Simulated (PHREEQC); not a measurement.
PHREEQC input (ion-association model, wateq4f.dat):

```
SOLUTION 1
  temp 25
  units mmol/kgw
  pH 7 charge
  S(6) 4.4
  Cu(2) 3.5
  N(5) 0.0235
  Na 1.8
END
```

Output:

```
Initial solution 1.

-----------------------------Solution composition------------------------------

	Elements           Molality       Moles

	Cu(2)             3.500e-03   3.500e-03
	N(5)              2.350e-05   2.350e-05
	Na                1.800e-03   1.800e-03
	S(6)              4.400e-03   4.400e-03

----------------------------Description of solution----------------------------

                                       pH  =   4.719      Charge balance
                                       pe  =   4.000
                        Activity of water  =   1.000
                 Ionic strength (mol/kgw)  =   1.348e-02
                       Mass of water (kg)  =   1.000e+00
                 Total alkalinity (eq/kg)  =  -2.350e-05
                       Temperature (°C)  =  25.00
                  Electrical balance (eq)  =   3.569e-13
 Percent error, 100*(Cat-|An|)/(Cat+|An|)  =   0.00
                               Iterations  =   9
                                  Total H  = 1.110125e+02
                                  Total O  = 5.552389e+01

----------------------------Distribution of species----------------------------

                                               Log       Log       Log    mole V
   Species          Molality    Activity  Molality  Activity     Gamma  cm³/mol

   H+              2.115e-05   1.911e-05    -4.675    -4.719    -0.044      0.00
   OH-             5.908e-10   5.238e-10    -9.229    -9.281    -0.052     (0)
   H2O             5.551e+01   9.998e-01     1.744    -0.000     0.000     18.07
Cu(2)         3.500e-03
   Cu+2            2.701e-03   1.733e-03    -2.569    -2.761    -0.193     (0)
   CuSO4           7.971e-04   7.996e-04    -3.098    -3.097     0.001     (0)
   CuOH+           1.020e-06   9.065e-07    -5.991    -6.043    -0.051     (0)
   Cu2(OH)2+2      5.752e-07   3.596e-07    -6.240    -6.444    -0.204     (0)
   Cu(OH)2         9.879e-08   9.910e-08    -7.005    -7.004     0.001     (0)
   Cu(OH)3-        3.514e-16   3.124e-16   -15.454   -15.505    -0.051     (0)
   Cu(OH)4-2       5.217e-24   3.262e-24   -23.283   -23.487    -0.204     (0)
H(0)          5.154e-21
   H2              2.577e-21   2.585e-21   -20.589   -20.588     0.001     (0)
N(5)          2.350e-05
   NO3-            2.350e-05   2.079e-05    -4.629    -4.682    -0.053     (0)
Na            1.800e-03
   Na+             1.780e-03   1.585e-03    -2.750    -2.800    -0.050     (0)
   NaSO4-          2.010e-05   1.795e-05    -4.697    -4.746    -0.049     (0)
O(0)          0.000e+00
   O2              0.000e+00   0.000e+00   -51.206   -51.205     0.001     (0)
S(6)          4.400e-03
   SO4-2           3.578e-03   2.260e-03    -2.446    -2.646    -0.199     (0)
   CuSO4           7.971e-04   7.996e-04    -3.098    -3.097     0.001     (0)
   NaSO4-          2.010e-05   1.795e-05    -4.697    -4.746    -0.049     (0)
   HSO4-           4.718e-06   4.199e-06    -5.326    -5.377    -0.051     (0)

------------------------------Saturation indices-------------------------------

  Phase               SI** log IAP   log K(298 K,   1 atm)

  Antlerite        -0.35      7.94    8.29  Cu3(OH)4SO4
  Brochantite      -0.72     14.62   15.34  Cu4(OH)6SO4
  Chalcanthite     -2.77     -5.41   -2.64  CuSO4:5H2O
  Cu(OH)2          -1.96      6.68    8.64  Cu(OH)2
  Cu2(OH)3NO3      -5.29      3.95    9.24  Cu2(OH)3NO3
  CuOCuSO4        -10.26      1.27   11.53  CuO:CuSO4
  CuSO4            -8.42     -5.41    3.01  CuSO4
  H2(g)           -17.44    -20.59   -3.15  H2
  H2O(g)           -1.51     -0.00    1.51  H2O
  Langite          -2.17     14.62   16.79  Cu4(OH)6SO4:H2O
  Mirabilite       -7.13     -8.25   -1.11  Na2SO4:10H2O
  O2(g)           -48.31    -51.21   -2.89  O2
  Tenorite         -0.94      6.68    7.62  CuO
  Thenardite       -8.07     -8.25   -0.18  Na2SO4

**For a gas, SI = log10(fugacity). Fugacity = pressure * phi / 1 atm.
  For ideal gases, phi = 1.
```

This is a speciation only: nothing precipitates in the calculation. Rows of some solids may be left out of the saturation table. The pe isn't typed and stays at its default of 4, so the indices of metals, sulfur and redox gases mean little.
